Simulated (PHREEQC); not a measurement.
Synthetic water in mmol/kgw, 25 °C, pH 2.17, pe 11.8: Na 5.11; K 1.67; Ca 0.922; Mg 3.09; Cl 2.64; S(6) 12.5; Cd 0.436; Mn(2) 0.23; Pb 0.0495.

Cl is adjusted to close the charge balance.
Valence states are taken as typed.

Equilibrium calculation in PHREEQC: ion-association model, phreeqc.dat.

Task: Give the saturation index SI = log(IAP/K) of Gypsum (CaSO4:2H2O), Anglesite (PbSO4), before anything precipitates. Which could form?

Result: Gypsum -1.27; Anglesite +0.45. Supersaturated: Anglesite. (pH 2.17.)

A positive SI says that a solid can form, not how fast.
